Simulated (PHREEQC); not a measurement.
PHREEQC input (ion-association model, phreeqc.dat):

```
SOLUTION 1
  temp 65
  units mol/kgw
  pH 7 charge
  S(6) 0.0167
  Na 0.0257
  Cl 0.0017
END
```

Output (species under 1e-08 mol/kgw left out):

```
Initial solution 1.

-----------------------------Solution composition------------------------------

	Elements           Molality       Moles

	Cl                1.700e-03   1.700e-03
	Na                2.570e-02   2.570e-02
	S(6)              1.670e-02   1.670e-02

----------------------------Description of solution----------------------------

                                       pH  =   2.465      Charge balance
                                       pe  =   4.000
    Specific Conductance (µS/cm,  65°C)  = 8157
                        Density (g/cm³)  =   0.98234
                               Volume (L)  =   1.02028
                        Activity of water  =   0.999
                 Ionic strength (mol/kgw)  =   3.950e-02
                       Mass of water (kg)  =   1.000e+00
                 Total alkalinity (eq/kg)  =  -9.400e-03
                       Temperature (°C)  =  65.00
                  Electrical balance (eq)  =   1.041e-17
 Percent error, 100*(Cat-|An|)/(Cat+|An|)  =   0.00
                               Iterations  =   8
                                  Total H  = 1.110218e+02
                                  Total O  = 5.557302e+01

----------------------------Distribution of species----------------------------

                                               Log       Log       Log    mole V
   Species          Molality    Activity  Molality  Activity     Gamma  cm³/mol

   H+              4.016e-03   3.430e-03    -2.396    -2.465    -0.069      0.00
   H2O             5.551e+01   9.992e-01     1.744    -0.000     0.000     18.37
Cl            1.700e-03
   Cl-             1.700e-03   1.389e-03    -2.770    -2.857    -0.088     18.15
Na            2.570e-02
   Na+             2.493e-02   2.060e-02    -1.603    -1.686    -0.083      0.05
   NaSO4-          7.659e-04   6.361e-04    -3.116    -3.196    -0.081     12.58
S(6)          1.670e-02
   SO4-2           1.055e-02   4.927e-03    -1.977    -2.307    -0.331     16.77
   HSO4-           5.384e-03   4.427e-03    -2.269    -2.354    -0.085     41.62
   NaSO4-          7.659e-04   6.361e-04    -3.116    -3.196    -0.081     12.58

------------------------------Saturation indices-------------------------------

  Phase               SI** log IAP   log K(338 K,   1 atm)

  H2(g)           -13.09    -16.23   -3.14  H2
  H2O(g)           -0.61     -0.00    0.61  H2O
  Halite           -6.14     -4.54    1.60  NaCl
  O2(g)           -45.46    -48.53   -3.08  O2

**For a gas, SI = log10(fugacity). Fugacity = pressure * phi / 1 atm.
  For ideal gases, phi = 1.
```

Precipitation was switched off in this run. Species that the database lacks are ignored. At this temperature some constants are extrapolated from 25 °C, and those without enthalpy data are left unchanged. Rows of some solids may be left out of the saturation table. The pe isn't typed and stays at its default of 4, so the indices of metals, sulfur and redox gases mean little. Solids whose constants lack an enthalpy keep their 25 °C log K in the table.
